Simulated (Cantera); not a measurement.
Reactions in the system Cr-H-N-O

Cantera with NASA thermochemical tables; ideal gases at 1 bar, condensed phases pure. Values are per mole of reaction as written; species without (g) are pure solids or liquids, kept so even where they would boil at 1 bar.

N₂(g) + 2 NH₃(g) + 2 Cr₂O₃ → 4 CrN + 3 H₂O₂(g)

| T (K) | ΔH° (kJ) | ΔS° (J/K) | ΔG° (kJ) | log10 K |
|---|---|---|---|---|
| 300 | 1483.9 | 115.6 | 1449.2 | -252.33 |
| 550 | 1483.9 | 115.1 | 1420.6 | -134.91 |
| 600 | 1484.0 | 115.2 | 1414.8 | -123.17 |
| 650 | 1484.0 | 115.3 | 1409.0 | -113.23 |
| 700 | 1484.0 | 115.3 | 1403.3 | -104.71 |
| 750 | 1484.0 | 115.3 | 1397.5 | -97.33 |
